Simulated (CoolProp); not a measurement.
The fluid at 293.15 K and 1.09 MPa flows at 0.1 m/s in a round tube of 2 mm bore and 15 µm roughness, fully developed (64/Re and Nu = 3.66 if laminar; Colebrook and Gnielinski if turbulent). The same conditions are run with several fluids, on thermodynamics alone (safety and materials aside).

Model: reference Helmholtz-energy equation of state of each fluid (sulfur hexafluoride: Guder 2009; ethane: Bücker 2006; C2F6 (R116): Lemmon 2006; CHF3 (R23): Penoncello 2003; normal hydrogen: Leachman 2009), in CoolProp.

### Question
Rank sulfur hexafluoride, ethane, C2F6 (R116), CHF3 (R23), normal hydrogen by Reynolds number, highest first.

### Answer
C2F6 (R116) (1010), sulfur hexafluoride (995), CHF3 (R23) (467), ethane (312), normal hydrogen (20.3)

| fluid | Darcy friction factor | pressure drop (Pa/m) | heat-transfer coefficient (W/(m² K)) | mass flow (kg/h) |
|---|---|---|---|---|
| sulfur hexafluoride | 0.0643 | 12.3 | 24.4 | 0.0863 |
| ethane | 0.205 | 7.59 | 39.3 | 0.0167 |
| C2F6 (R116) | 0.0631 | 11.2 | 27.4 | 0.0804 |
| CHF3 (R23) | 0.137 | 11.8 | 27.1 | 0.0391 |
| normal hydrogen | 3.15 | 7.04 | 338 | 0.00101 |

Transport values come from each fluid's own correlations; those of C2F6 (R116) are estimates that may be off by 10 % or more.
